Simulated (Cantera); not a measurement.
Input: 1 mol CHF3, 0.82 mol H2, held at 1.00 bar.

Cantera equilibrium calculation (NASA polynomials, part measured and part estimated; ideal gas, pure solids and liquids). Candidate condensed phases: C, C6H6, C7H8, C8H18; 110 gas species. Ions and electrons are included (thermal ionisation). The numbers say what is thermodynamically allowed, not how fast it happens. All values below are at 3727 °C.

Base state: HF 0.499, F 0.212, H 0.145, C3 0.0450, CF 0.0421, C 0.0234, C2 0.0147, H2 0.00824 (mole fractions); condensed: gas only.

Question: What changes in the equilibrium state with this change: H2 from 0.82 to 1.6 mol?

Answer: 
```json
[
 {"species": "HF", "before": "0.499", "after": "0.478"},
 {"species": "H", "before": "0.145", "after": "0.285"},
 {"species": "F", "before": "0.212", "after": "0.103"},
 {"species": "H2", "before": "0.00824", "after": "0.0320"},
 {"species": "CF", "before": "0.0421", "after": "0.0188"},
 {"species": "C3", "before": "0.0450", "after": "0.0353"},
 {"species": "C2", "before": "0.0147", "after": "0.0125"},
 {"species": "C", "before": "0.0234", "after": "0.0216"},
 {"species": "CF2", "before": "0.00244", "after": "0.000531"},
 {"species": "CH2", "before": "9.11e-6", "after": "3.26e-5"},
 {"species": "C2H2 (acetylene)", "before": "0.000629", "after": "0.00208"},
 {"species": "C2H2 (vinylidene)", "before": "1.08e-5", "after": "3.57e-5"}
]
```
